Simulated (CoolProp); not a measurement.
CHF3 (R23) at 197.41 K and 0.0072 MPa is compressed adiabatically to 0.0265 MPa with isentropic efficiency 0.6. Each further row changes one setting.

The numbers come from the reference Helmholtz-energy equation of state, Penoncello 2003 in CoolProp.

```tsv
case	work (kJ/kg)	final temperature (K)	final density (kg/m³)
as stated	57.8	286.6	0.780
efficiency 1	34.7	253.2	0.884
efficiency 0.65	53.3	280.4	0.798
```
